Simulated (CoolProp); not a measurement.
The fluid at 422.63 K and 0.413 MPa (gas) is heated at constant pressure to 535.3 K. The same conditions are run with several fluids, on thermodynamics alone (safety and materials aside).

Values from CoolProp's reference Helmholtz-energy equation of state of each fluid (dimethyl carbonate: Zhou 2011; acetone: Lemmon 2006; propylene: Lemmon 2013; diethyl ether: Thol 2014).

```tsv
fluid	heat (kJ/kg)	final density (kg/m³)
dimethyl carbonate	?	8.65
acetone	?	5.55
propylene	?	?
diethyl ether	?	7.04
```

Fill in the missing entries.


- dimethyl carbonate, heat (kJ/kg): 187
- acetone, heat (kJ/kg): 213
- propylene, heat (kJ/kg): 248
- propylene, final density (kg/m³): 3.94
- diethyl ether, heat (kJ/kg): 250
